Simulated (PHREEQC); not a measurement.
Predominance of Ca at 40 °C: total Ca 9e-06 mol/kgw, in an inert sodium salt; pH is set by adding NaOH or an inert acid, and the ionic strength runs from 0.0011 to 0.46 mol/kgw over the map. No CO2 enters from the air. The second axis is log10 of total P in mol/kgw; Ca is present as Ca, under 0.21 atm of O2. Only these solids could form: Portlandite, Hydroxyapatite.  Each point names the form that holds most of the Ca.

Equilibrium calculation in PHREEQC: ion-association model, wateq4f.dat.

```
log total P | pH from 2 to 12 in steps of 0.83
  -1.2 | 1111114433333
  -1.7 | 1111114422333
  -2.2 | 1111111422233
  -2.7 | 1111111122222
  -3.2 | 1111111122222
  -3.7 | 1111111122222
  -4.2 | 1111111112222
  -4.7 | 1111111112222
  -5.2 | 1111111111222
  -5.7 | 1111111111111
  -6.2 | 1111111111111
  -6.7 | 1111111111111
  -7.2 | 1111111111111
```

Key: 1 = Ca+2, 2 = Hydroxyapatite (solid), 3 = CaPO4-, 4 = CaHPO4 (aq).

Phases and species missing from the database can't appear, and slow reactions may keep a real system off this map. H3PO4, which wateq4f.dat lacks, is added to it with the constant of phreeqc.dat. At this temperature some constants are extrapolated from 25 °C, and those without enthalpy data are left unchanged.
